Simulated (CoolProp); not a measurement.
CHF3 (R23) at 320.35 K and 1.42 MPa flows at 0.16 m/s in a round tube of 1 mm bore and 45 µm roughness, fully developed (64/Re and Nu = 3.66 if laminar; Colebrook and Gnielinski if turbulent). Each further row changes one setting.

Values from CoolProp's reference Helmholtz-energy equation of state, Penoncello 2003.

| case | Reynolds number | Darcy friction factor | pressure drop (Pa/m) | heat-transfer coefficient (W/(m² K)) | mass flow (kg/h) |
|---|---|---|---|---|---|
| as stated | … | 0.158 | … | 60.8 | 0.0185 |
| velocity 0.32 m/s | 812 | 0.0788 | … | 60.8 | … |
| diameter 2 mm | 812 | 0.0788 | … | … | … |

**Question.** Some entries are withheld; supply them.

**Answer.** 
- as stated, Reynolds number: 406
- as stated, pressure drop (Pa/m): 82.6
- velocity 0.32 m/s, pressure drop (Pa/m): 165
- velocity 0.32 m/s, mass flow (kg/h): 0.0370
- diameter 2 mm, pressure drop (Pa/m): 20.7
- diameter 2 mm, heat-transfer coefficient (W/(m² K)): 30.4
- diameter 2 mm, mass flow (kg/h): 0.0741

Viscosity comes from a separate model (Shan 2000). Thermal conductivity comes from a separate model (Shan 2000).
